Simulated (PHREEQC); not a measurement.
0.58 g of hydrous ferric oxide (600 m²/g; 0.2 weak and 0.005 strong sites per Fe, Dzombak-Morel constants, diffuse double layer) in 1 kg of water with 0.05 mol/kgw of an inert sodium salt and 0.00039 mol BaCl2 and 5.9e-06 mol CuCl2, at 25 °C; the pH is set by adding NaOH or the inert anion's acid. Oxygen is held at 0.21 atm. No CO2 enters from the air. Precipitation was switched off in this run.

Base run: PHREEQC, ion-association model, wateq4f.dat. Each further column changes one thing. The table gives Ba sorbed (%).

```
pH    base  no electrostatic term (-no_edl)  background salt from 0.05 to 0.005 mol/kgw  oxide from 0.58 to 2.9 g/kgw
----  ----  -------------------------------  ------------------------------------------  ----------------------------
3      0.0                              0.0                                         0.0                           0.0
4.12   0.0                              0.3                                         0.0                           0.0
4.88   0.0                              1.2                                         0.0                           0.0
6      0.1                                …                                         0.1                             …
7.12   3.0                                …                                         3.0                          15.5
7.88   7.3                              8.1                                           …                          36.6
9     17.7                                …                                        23.0                          64.1
```

Task: What belongs in the gaps?

Result: 
- 6, no electrostatic term (-no_edl): 5.3
- 6, oxide from 0.58 to 2.9 g/kgw: 0.6
- 7.12, no electrostatic term (-no_edl): 7.7
- 7.88, background salt from 0.05 to 0.005 mol/kgw: 7.6
- 9, no electrostatic term (-no_edl): 9.3

The database's constant for dissolved Cu(OH)2 is higher than later reviews accept. The oxide is taken as insoluble; below pH 4 it would dissolve.
